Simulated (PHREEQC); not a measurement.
PHREEQC input (ion-association model, phreeqc.dat):

```
SOLUTION 1
  temp 30
  units mmol/kgw
  pH 7 charge
  S(6) 1.6
  Fe(2) 1.6
  Cl 6.1
  Cu(2) 2.7
  F 4.8
  Na 3.1
END
```

Output (species under 1e-08 mol/kgw left out):

```
Initial solution 1.

-----------------------------Solution composition------------------------------

	Elements           Molality       Moles

	Cl                6.100e-03   6.100e-03
	Cu(2)             2.700e-03   2.700e-03
	F                 4.800e-03   4.800e-03
	Fe(2)             1.600e-03   1.600e-03
	Na                3.100e-03   3.100e-03
	S(6)              1.600e-03   1.600e-03

----------------------------Description of solution----------------------------

                                       pH  =   3.344      Charge balance
                                       pe  =   4.000
    Specific Conductance (µS/cm,  30°C)  = 1540
                        Density (g/cm³)  =   0.99638
                               Volume (L)  =   1.00443
                        Activity of water  =   1.000
                 Ionic strength (mol/kgw)  =   1.636e-02
                       Mass of water (kg)  =   1.000e+00
                 Total alkalinity (eq/kg)  =  -2.400e-03
                       Temperature (°C)  =  30.00
                  Electrical balance (eq)  =   2.026e-12
 Percent error, 100*(Cat-|An|)/(Cat+|An|)  =   0.00
                               Iterations  =   9
                                  Total H  = 1.110148e+02
                                  Total O  = 5.551262e+01

----------------------------Distribution of species----------------------------

                                               Log       Log       Log    mole V
   Species          Molality    Activity  Molality  Activity     Gamma  cm³/mol

   H+              5.059e-04   4.533e-04    -3.296    -3.344    -0.048      0.00
   H2O             5.551e+01   9.997e-01     1.744    -0.000     0.000     18.09
Cl            6.100e-03
   Cl-             6.062e-03   5.319e-03    -2.217    -2.274    -0.057     18.28
   CuCl+           3.027e-05   2.659e-05    -4.519    -4.575    -0.056     -0.47
   FeCl+           7.422e-06   6.526e-06    -5.130    -5.185    -0.056     (0)
   CuCl2           7.980e-08   8.010e-08    -7.098    -7.096     0.002     36.41
Cu(2)         2.700e-03
   Cu+2            2.369e-03   1.460e-03    -2.626    -2.836    -0.210    -26.38
   CuSO4           2.230e-04   2.238e-04    -3.652    -3.650     0.002     13.67
   CuF+            7.808e-05   6.866e-05    -4.107    -4.163    -0.056     (0)
   CuCl+           3.027e-05   2.659e-05    -4.519    -4.575    -0.056     -0.47
   CuCl2           7.980e-08   8.010e-08    -7.098    -7.096     0.002     36.41
   CuOH+           3.666e-08   3.220e-08    -7.436    -7.492    -0.056     (0)
F             4.800e-03
   F-              2.820e-03   2.471e-03    -2.550    -2.607    -0.057     -1.19
   HF              1.832e-03   1.839e-03    -2.737    -2.735     0.002     12.71
   CuF+            7.808e-05   6.866e-05    -4.107    -4.163    -0.056     (0)
   FeF+            2.497e-05   2.196e-05    -4.603    -4.658    -0.056     (0)
   HF2-            2.055e-05   1.807e-05    -4.687    -4.743    -0.056     22.35
   NaF             3.851e-06   3.865e-06    -5.414    -5.413     0.002      7.44
Fe(2)         1.600e-03
   Fe+2            1.442e-03   8.889e-04    -2.841    -3.051    -0.210    -21.56
   FeSO4           1.251e-04   1.255e-04    -3.903    -3.901     0.002     14.09
   FeF+            2.497e-05   2.196e-05    -4.603    -4.658    -0.056     (0)
   FeCl+           7.422e-06   6.526e-06    -5.130    -5.185    -0.056     (0)
   FeHSO4+         4.345e-07   3.821e-07    -6.362    -6.418    -0.056     (0)
Na            3.100e-03
   Na+             3.085e-03   2.719e-03    -2.511    -2.566    -0.055     -1.10
   NaSO4-          1.154e-05   1.020e-05    -4.938    -4.991    -0.054     14.40
   NaF             3.851e-06   3.865e-06    -5.414    -5.413     0.002      7.44
S(6)          1.600e-03
   SO4-2           1.199e-03   7.258e-04    -2.921    -3.139    -0.218     15.45
   CuSO4           2.230e-04   2.238e-04    -3.652    -3.650     0.002     13.67
   FeSO4           1.251e-04   1.255e-04    -3.903    -3.901     0.002     14.09
   HSO4-           4.065e-05   3.575e-05    -4.391    -4.447    -0.056     40.67
   NaSO4-          1.154e-05   1.020e-05    -4.938    -4.991    -0.054     14.40
   FeHSO4+         4.345e-07   3.821e-07    -6.362    -6.418    -0.056     (0)

------------------------------Saturation indices-------------------------------

  Phase               SI** log IAP   log K(303 K,   1 atm)

  H2(g)           -14.75    -17.86   -3.11  H2
  H2O(g)           -1.38     -0.00    1.38  H2O
  Halite           -6.41     -4.84    1.57  NaCl
  Melanterite      -4.04     -6.19   -2.15  FeSO4:7H2O
  O2(g)           -52.15    -55.08   -2.93  O2

**For a gas, SI = log10(fugacity). Fugacity = pressure * phi / 1 atm.
  For ideal gases, phi = 1.
```

No solid was allowed to form. Fluoro complexes past AlF4- and FeF3 are missing from the database. Rows of some solids may be left out of the saturation table. The pe isn't typed and stays at its default of 4, so the indices of metals, sulfur and redox gases mean little.
